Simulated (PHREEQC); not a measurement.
NH3 is added in steps, without added water, to 1 kg of water holding 0.1 mol/kgw HF, 0.0012 mol/kgw H2SiF6, 4.9e-05 mol/kgw H3BO3 and 0.27 mol/kgw HCl, at 25 °C. Oxygen is held at 0.21 atm. CO2 from the air is kept out. Nothing may precipitate in this run.

Base run: PHREEQC, ion-association model, wateq4f.dat. Each further column changes one thing. The table gives pH.

```
NH3 added (mol)  base  all activity coefficients set to 1  database phreeqc.dat  metal-ligand complexes left out  Debye-Hückel limiting law
---------------  ----  ----------------------------------  --------------------  -------------------------------  -------------------------
0                0.67                                 ___                  0.67                             0.67                       0.83
0.1725           1.10                                1.00                  1.10                             1.10                        ___
0.2875           2.42                                 ___                  2.32                             2.42                       2.41
0.46             8.72                                8.72                  8.83                             8.72                       8.72
0.6325           9.21                                9.21                   ___                             9.21                       9.21
0.7475           9.37                                9.37                   ___                             9.37                       9.37
0.92             9.54                                9.54                  9.65                             9.54                       9.54
```

Question: Fill in the missing entries.

Answer: 
- 0, all activity coefficients set to 1: 0.56
- 0.1725, Debye-Hückel limiting law: 1.26
- 0.2875, all activity coefficients set to 1: 2.56
- 0.6325, database phreeqc.dat: 9.32
- 0.7475, database phreeqc.dat: 9.48

In at least one series the solution becomes supersaturated in solids that the run did not let form, among them Chalcedony. wateq4f.dat counts part of the HF as a dimer, H2F2, which phreeqc.dat doesn't know; its constant is uncertain. SiF6-2 is the database's only silicon fluoride. Real BF4- forms and hydrolyses slowly; the run takes it at equilibrium. phreeqc.dat and wateq4f.dat share most of their constants, so their agreement is no independent check.
